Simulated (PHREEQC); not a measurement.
PHREEQC input (Pitzer model, pitzer.dat):

```
SOLUTION 1
  temp 25
  units mol/kgw
  pH 7 charge
  Cl 2.1
  Li 2.1
  S(6) 0.44
  Na 0.88
END
```

Output (species under 1e-08 mol/kgw left out):

```
Initial solution 1.

-----------------------------Solution composition------------------------------

	Elements           Molality       Moles

	Cl                2.100e+00   2.100e+00
	Li                2.100e+00   2.100e+00
	Na                8.800e-01   8.800e-01
	S(6)              4.400e-01   4.400e-01

----------------------------Description of solution----------------------------

                                       pH  =   7.017      Charge balance
                                       pe  =   4.000
    Specific Conductance (µS/cm,  25°C)  = 137809
                        Density (g/cm³)  =   1.09153
                               Volume (L)  =   1.05497
                        Activity of water  =   0.896
                 Ionic strength (mol/kgw)  =   3.420e+00
                       Mass of water (kg)  =   1.000e+00
                 Total alkalinity (eq/kg)  =  -2.498e-16
                       Temperature (°C)  =  25.00
                  Electrical balance (eq)  =   6.595e-14
 Percent error, 100*(Cat-|An|)/(Cat+|An|)  =   0.00
                               Iterations  =  12
                         Gamma iterations  =   5
                      Osmotic coefficient  =   1.10539
                         Density of water  =   0.99704
                                  Total H  = 1.110124e+02
                                  Total O  = 5.726622e+01

----------------------------Distribution of species----------------------------

                                                    MacInnes  MacInnes
                                MacInnes       Log       Log       Log    mole V
   Species          Molality    Activity  Molality  Activity     Gamma  cm³/mol

   OH-             4.129e-07   9.427e-08    -6.384    -7.026    -0.641      1.33
   H+              6.328e-08   9.620e-08    -7.199    -7.017     0.182      0.00
   H2O             5.551e+01   8.959e-01     1.744    -0.048     0.000     18.07
Cl            2.100e+00
   Cl-             2.100e+00   1.201e+00     0.322     0.080    -0.243     19.64
Li            2.100e+00
   Li+             2.100e+00   3.337e+00     0.322     0.523     0.201     -0.04
Na            8.800e-01
   Na+             8.800e-01   8.778e-01    -0.056    -0.057    -0.001      0.61
S(6)          4.400e-01
   SO4-2           4.400e-01   8.766e-03    -0.357    -2.057    -1.701     23.42
   HSO4-           3.496e-07   8.033e-08    -6.456    -7.095    -0.639     41.70

------------------------------Saturation indices-------------------------------

  Phase               SI** log IAP   log K(298 K,   1 atm)

  H2O(g)           -1.55     -0.05    1.50  H2O
  Halite           -1.56      0.02    1.58  NaCl
  Mirabilite       -1.41     -2.65   -1.24  Na2SO4:10H2O
  Thenardite       -1.87     -2.17   -0.30  Na2SO4

**For a gas, SI = log10(fugacity). Fugacity = pressure * phi / 1 atm.
  For ideal gases, phi = 1.
```

No solid was allowed to form. Rows of some solids may be left out of the saturation table. The pe isn't typed and stays at its default of 4, so the indices of metals, sulfur and redox gases mean little.
